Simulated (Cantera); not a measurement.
Mixture: C2H4 : O2 : N2 = 1 : 1.43 : 8 (molar parts), equivalence ratio 2.1, at 4.93 atm, adiabatic and at constant pressure. Ignition delay is the time to a rise of 400 K.

Model: GRI-Mech 3.0 (53 species, 325 reactions), integrated in Cantera. GRI-Mech 3.0 was tuned for natural gas; its chemistry of ethylene as a main component is partial and can be far from experiment.

Question: What does this change do: 0.02 parts H2 added?

Answer: 
```
quantity                                                before       after
--------------------------------------------------  ----------  ----------
delay at 1025 K                                        97.8 ms     18.6 ms
delay at 1075 K                                        28.9 ms     8.07 ms
delay at 1125 K                                        7.69 ms     3.06 ms
delay at 1175 K                                        1.88 ms     1.00 ms
delay at 1225 K                                       0.490 ms    0.313 ms
delay at 1275 K                                       0.150 ms    0.108 ms
delay at 1325 K                                        54.2 µs     43.4 µs
apparent activation energy between 1225 and 1325 K  300 kJ/mol  270 kJ/mol
```
